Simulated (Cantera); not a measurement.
Source: NASA polynomial tables (part measured, part estimated), evaluated in Cantera. Values are per mole of reaction as written; species without (g) are pure solids or liquids, kept so even where they would boil at 1 bar. TiC: taken at fixed stoichiometry.

TiCl4(g) + 3 H(g) + C ⇌ TiCl3 + CH3Cl(g)

| T (K) | ΔH° (kJ) | ΔS° (J/K) | ΔG° (kJ) | log10 K |
|---|---|---|---|---|
| 300 | -694.6 | -330.9 | -595.3 | 103.65 |
| 350 | -696.0 | -335.3 | -578.7 | 86.36 |
| 360 | ? | ? | ? | ? |
| 370 | -696.6 | -336.9 | -571.9 | 80.74 |
| 380 | -696.9 | -337.6 | -568.6 | 78.15 |
| 390 | ? | ? | ? | ? |
| 400 | -697.4 | -339.0 | -561.8 | 73.36 |
| 410 | -697.7 | -339.7 | -558.4 | 71.14 |
| 420 | -698.0 | -340.4 | -555.0 | 69.02 |
| 430 | ? | ? | ? | ? |
| 440 | -698.5 | -341.6 | -548.2 | 65.08 |
| 450 | ? | ? | ? | ? |

Complete the blanks.


- 360, ΔH° (kJ): -696.3
- 360, ΔS° (J/K): -336.1
- 360, ΔG° (kJ): -575.3
- 360, log10 K: 83.47
- 390, ΔH° (kJ): -697.1
- 390, ΔS° (J/K): -338.4
- 390, ΔG° (kJ): -565.2
- 390, log10 K: 75.70
- 430, ΔH° (kJ): -698.2
- 430, ΔS° (J/K): -341.0
- 430, ΔG° (kJ): -551.6
- 430, log10 K: 67.00
- 450, ΔH° (kJ): -698.7
- 450, ΔS° (J/K): -342.2
- 450, ΔG° (kJ): -544.8
- 450, log10 K: 63.23
